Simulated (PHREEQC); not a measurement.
PHREEQC input (ion-association model, phreeqc.dat):

```
SOLUTION_MASTER_SPECIES
  Tma  Tma+  0  Tma  74.145  # tetramethylammonium, taken as a free cation
SOLUTION_SPECIES
  Tma+ = Tma+
    -log_k 0
    -gamma 4.0 0
SOLUTION 1
  temp 25
  units mol/kgw
  pH 7 charge
  F 0.0065
  Tma 0.0038
  S(6) 0.22
END
```

Output:

```
Initial solution 1.

-----------------------------Solution composition------------------------------

	Elements           Molality       Moles

	F                 6.500e-03   6.500e-03
	S(6)              2.200e-01   2.200e-01
	Tma               3.800e-03   3.800e-03

----------------------------Description of solution----------------------------

                                       pH  =   0.715      Charge balance
                                       pe  =   4.000
    Specific Conductance (µS/cm,  25°C)  = 75453
                        Density (g/cm³)  =   1.01057
                               Volume (L)  =   1.01130
                        Activity of water  =   0.992
                 Ionic strength (mol/kgw)  =   2.781e-01
                       Mass of water (kg)  =   1.000e+00
                 Total alkalinity (eq/kg)  =  -4.427e-01
                       Temperature (°C)  =  25.00
                  Electrical balance (eq)  =   2.654e-16
 Percent error, 100*(Cat-|An|)/(Cat+|An|)  =   0.00
                               Iterations  =  10
                                  Total H  = 1.114551e+02
                                  Total O  = 5.638622e+01

----------------------------Distribution of species----------------------------

                                               Log       Log       Log    mole V
   Species          Molality    Activity  Molality  Activity     Gamma  cm³/mol

   H+              2.453e-01   1.925e-01    -0.610    -0.715    -0.105      0.00
   OH-             7.667e-14   5.214e-14   -13.115   -13.283    -0.167     -3.34
   H2O             5.551e+01   9.919e-01     1.744    -0.004     0.000     18.07
F             6.500e-03
   HF              6.463e-03   6.891e-03    -2.190    -2.162     0.028     12.50
   F-              3.509e-05   2.386e-05    -4.455    -4.622    -0.167     -0.85
   HF2-            8.580e-07   6.309e-07    -6.066    -6.200    -0.134     22.53
H(0)          4.923e-13
   H2              2.462e-13   2.625e-13   -12.609   -12.581     0.028     28.61
O(0)          0.000e+00
   O2              0.000e+00   0.000e+00   -67.253   -67.225     0.028     30.40
S(6)          2.200e-01
   HSO4-           1.910e-01   1.404e-01    -0.719    -0.853    -0.134     40.72
   SO4-2           2.902e-02   7.501e-03    -1.537    -2.125    -0.588     16.38
Tma           3.800e-03
   Tma+            3.800e-03   2.636e-03    -2.420    -2.579    -0.159     (0)

------------------------------Saturation indices-------------------------------

  Phase               SI** log IAP   log K(298 K,   1 atm)

  H2(g)            -9.48    -12.58   -3.10  H2
  H2O(g)           -1.51     -0.00    1.50  H2O
  O2(g)           -64.33    -67.23   -2.89  O2

**For a gas, SI = log10(fugacity). Fugacity = pressure * phi / 1 atm.
  For ideal gases, phi = 1.
```

This is a speciation only: nothing precipitates in the calculation. (CH3)4N+ isn't in the database: it is added as a free cation with an ion size of 4 Å. Rows of some solids may be left out of the saturation table. The pe isn't typed and stays at its default of 4, so the indices of metals, sulfur and redox gases mean little.
